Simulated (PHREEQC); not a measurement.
0.018 g of hydrous ferric oxide (600 m²/g; 0.2 weak and 0.005 strong sites per Fe, Dzombak-Morel constants, diffuse double layer) in 1 kg of water with 0.005 mol/kgw of an inert sodium salt and 7.1e-05 mmol/kgw CdCl2, at 25 °C; the pH is set by adding NaOH or the inert anion's acid. O2 is buffered at 0.21 atm. No CO2 enters from the air. No solid was allowed to form.

Base run: PHREEQC, ion-association model, wateq4f.dat. Each further column changes one thing. The table gives surface charge σ (C/m²).

```
pH     base  background salt from 0.005 to 0.0005 mol/kgw  oxide from 0.018 to 0.09 g/kgw  9.1e-06 mol/kgw NaF added
---  ------  --------------------------------------------  ------------------------------  -------------------------
3     0.302                                         0.238                           0.303                      0.267
4     0.182                                         0.096                           0.183                      0.159
4.5   0.131                                         0.061                           0.131                      0.116
5.5   0.059                                         0.023                           0.060                      0.056
6     0.037                                         0.014                           0.038                      0.036
7     0.013                                         0.004                           0.013                      0.013
8     0.001                                         0.000                           0.001                      0.001
8.5  -0.004                                        -0.001                          -0.004                     -0.004
9.5  -0.018                                        -0.006                          -0.018                     -0.018
10   -0.030                                        -0.012                          -0.030                     -0.030
11   -0.081                                        -0.048                          -0.081                     -0.081
```

The oxide is taken as insoluble; below pH 4 it would dissolve.
